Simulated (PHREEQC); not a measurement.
Leach liquor: speciation

Dissolve 0.19 mol HCl, 0.0008 mol LiCl and 5.7e-05 mol MgSO4 per kg of water at 20 °C. Closed to the air; pH follows from the charge balance.

Equilibrium calculation in PHREEQC: ion-association model, wateq4f.dat.

Each row changes one thing in this solution. No solid was allowed to form.

```csv
case,pH,HSO4- (mol/kgw),SO4-2 (mol/kgw),MgSO4 (mol/kgw),SI of Epsomite (MgSO4:7H2O),SI of Brucite (Mg(OH)2)
as made,0.82,4.81e-5,8.86e-6,1.04e-8,-8.12,-20.25
LiCl left out,0.82,4.81e-5,8.85e-6,1.04e-8,-8.12,-20.25
temperature from 20 to 50 °C,0.82,[?],5.01e-6,1.08e-8,-8.61,-18.39
MgSO4 from 5.7e-05 to 0.000114 mol/kgw,0.82,9.62e-5,1.77e-5,4.17e-8,-7.52,-19.95
diluted 5-fold with water,1.48,[?],4.20e-6,2.53e-9,-8.73,-19.44
```

Problem. Some entries are withheld; supply them.

Solution. 
- temperature from 20 to 50 °C, HSO4- (mol/kgw): 5.20e-5
- diluted 5-fold with water, HSO4- (mol/kgw): 7.20e-6

Away from 25 °C the constants follow the database's enthalpies or fits; those with neither stay at their 25 °C values.
